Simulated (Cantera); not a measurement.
A Cantera script and its output.

```python
import numpy as np
import cantera as ct

gas = ct.Solution("gri30.yaml")
gas.TPX = 1575, 13332, {'CH4': 1, 'CO2': 0.31, 'N2': 0.019}
reactor = ct.IdealGasConstPressureReactor(gas, energy="off", clone=False)
net = ct.ReactorNet([reactor])
net.rtol, net.atol = 1e-08, 1e-18
show = ['CH4', 'CO2', 'CH3', 'HCO', 'C2H', 'O', 'CO']
times = np.geomspace(0.0008, 4, 9)

steps = ct.SolutionArray(gas, extra=["t"])
rows = []
print(f"{'t/s':>10s}{'T/K':>9s}{'P/Pa':>11s}" + "".join(f"{s:>11s}" for s in show))
for t in times:
    while net.time < t:
        t_next = net.step()
        steps.append(gas.state, t=t_next)
    rows.append([np.interp(t, steps.t, y) for y in (steps.T, steps.P, *steps(*show).X.T)])
    print(f"{t:10.3e}{rows[-1][0]:9.1f}{rows[-1][1]:11.4g}" + "".join(f"{x:11.3e}" for x in rows[-1][2:]))
rate = np.gradient(steps.T, steps.t)
print("integrator steps:", len(steps.t))
if steps.T.max() > steps.T[0] + 200:
    print(f"time of steepest temperature rise: {steps.t[rate.argmax()]:.4e} s")
gas.TPX = 1575, 13332, {'CH4': 1, 'CO2': 0.31, 'N2': 0.019}
gas.equilibrate("TP")
print(f"equilibrium (TP): T = {gas.T:.1f} K  " + "  ".join(f"{s} {gas[s].X[0]:.3e}" for s in show))
```

Result:

```
       t/s      T/K       P/Pa        CH4        CO2        CH3        HCO        C2H          O         CO
 8.000e-04   1575.0  1.333e+04  7.517e-01  2.332e-01  4.420e-04  5.484e-11  1.799e-13  5.934e-14  1.595e-06
 2.320e-03   1575.0  1.333e+04  7.496e-01  2.331e-01  8.268e-04  1.040e-09  8.532e-12  1.051e-13  1.080e-05
 6.727e-03   1575.0  1.333e+04  7.387e-01  2.322e-01  1.314e-03  6.373e-09  1.850e-10  3.693e-13  9.903e-05
 1.951e-02   1575.0  1.333e+04  6.869e-01  2.261e-01  1.497e-03  1.039e-08  2.770e-09  1.513e-12  8.656e-04
 5.657e-02   1575.0  1.333e+04  5.623e-01  2.052e-01  1.118e-03  6.864e-09  1.330e-08  2.853e-12  5.234e-03
 1.640e-01   1575.0  1.333e+04  3.882e-01  1.632e-01  7.518e-04  3.899e-09  2.865e-08  4.595e-12  2.340e-02
 4.757e-01   1575.0  1.333e+04  2.038e-01  8.820e-02  4.405e-04  2.070e-09  4.845e-08  8.255e-12  7.476e-02
 1.379e+00   1575.0  1.333e+04  7.351e-02  1.858e-02  2.010e-04  1.808e-09  7.280e-08  1.333e-11  1.343e-01
 4.000e+00   1575.0  1.333e+04  2.988e-02  9.040e-03  9.219e-05  2.267e-09  7.866e-08  1.266e-11  1.621e-01
integrator steps: 1459
equilibrium (TP): T = 1575.0 K  CH4 8.873e-03  CO2 2.720e-08  CH3 2.623e-05  HCO 3.455e-09  C2H 5.181e-08  O 1.330e-16  CO 2.373e-01
```

Computed with Cantera and GRI-Mech 3.0 (53 species, 325 reactions). GRI-Mech 3.0 stops at C3 and has no aromatics, soot or wall deposition, so with more carbon than oxygen in the feed, carbon stays in small species such as C2H2 where larger ones or solid carbon would form.
